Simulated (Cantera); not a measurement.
Input (Python, Cantera) and output of one run.

```python
import numpy as np
import cantera as ct

gas_names = """
    SO2
""".split()
cond_names = """
    Fe2O3(s) Fe2S3O12(s) Fe(a) Fe(c) Fe(d) Fe(L) FeSO4(s)
""".split()


# ... load() reads the species with a 1 bar reference pressure and builds the phases ...
species = {s.name: s for s in load("nasa_gas.yaml", gas_names) + load("nasa_condensed.yaml", cond_names)}
# Each term lists the table entries of one substance; the one whose range holds T is used.
reactions = {
    '3 SO2(g) + 2 Fe2O3 = Fe2(SO4)3 + 2 Fe':
        [(-3, ['SO2']), (-2, ['Fe2O3(s)']), (1, ['Fe2S3O12(s)']), (2, ['Fe(a)', 'Fe(c)', 'Fe(d)', 'Fe(L)'])],
    '3 FeSO4 = Fe + Fe2(SO4)3':
        [(-3, ['FeSO4(s)']), (1, ['Fe(a)', 'Fe(c)', 'Fe(d)', 'Fe(L)']), (1, ['Fe2S3O12(s)'])],
}


def pick(names, T):
    return next(species[n] for n in names if species[n].thermo.min_temp <= T <= species[n].thermo.max_temp)


results = []
for label, terms in reactions.items():
    print(label)
    print("     T/K   dH/kJ  dS/(J/K)   dG/kJ   log10 K")
    for T in [300, 373, 423, 473, 523, 573, 623, 673, 723, 773]:
        used = [(nu, pick(names, T)) for nu, names in terms]
        dH = sum(nu * s.thermo.h(T) for nu, s in used) / 1e6
        dS = sum(nu * s.thermo.s(T) for nu, s in used) / 1e3
        dG = dH - T * dS / 1e3
        logK = -dG * 1e6 / (ct.gas_constant * T * np.log(10))
        results.append((label, T, dH, dS, dG, logK, [s.name for _, s in used]))
        print(f"{T:8g} {dH:8.1f} {dS:8.1f} {dG:8.1f} {logK:8.2f}")
```

Output:

```
3 SO2(g) + 2 Fe2O3 = Fe2(SO4)3 + 2 Fe
     T/K   dH/kJ  dS/(J/K)   dG/kJ   log10 K
     300    -41.9   -557.3    125.3   -21.81
     373    -42.8   -560.0    166.0   -23.25
     423    -43.3   -561.1    194.1   -23.96
     473    -43.6   -561.7    222.1   -24.53
     523    -43.7   -562.0    250.2   -24.99
     573    -43.8   -562.2    278.3   -25.37
     623    -43.9   -562.3    306.5   -25.69
     673    -44.1   -562.7    334.6   -25.97
     723    -44.5   -563.3    362.7   -26.21
     773    -45.1   -564.0    390.9   -26.41
3 FeSO4 = Fe + Fe2(SO4)3
     T/K   dH/kJ  dS/(J/K)   dG/kJ   log10 K
     300    203.6    -28.1    212.0   -36.91
     373    202.6    -30.9    214.1   -29.99
     423    201.8    -32.9    215.7   -26.64
     473    201.0    -34.7    217.4   -24.01
     523    200.1    -36.5    219.2   -21.89
     573    199.2    -38.1    221.1   -20.15
     623    198.3    -39.7    223.0   -18.70
     673    197.3    -41.1    225.0   -17.46
     723    196.4    -42.5    227.1   -16.41
     773    195.5    -43.7    229.3   -15.49
```

Source: NASA polynomial tables (part measured, part estimated), evaluated in Cantera. Condensed species are held in their standard states even where they would react or evaporate.
